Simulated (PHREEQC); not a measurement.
A solution holds 0.026 mol/kgw MgSO4 and 0.00059 mol/kgw SrCl2, at 25 °C. Closed to the air; pH follows from the charge balance.

Computed with PHREEQC (ion-association model, phreeqc.dat).

Precipitation was switched off in this run.

Task: What ionic strength does the model give?

Result: ionic strength 0.0623 mol/kgw.

Task: In which forms is Mg present?

Result: Mg+2 59 %, MgSO4 41 % of the Mg.

Saturation is exceeded, for instance for Celestite; the values hold only as long as no solid forms.
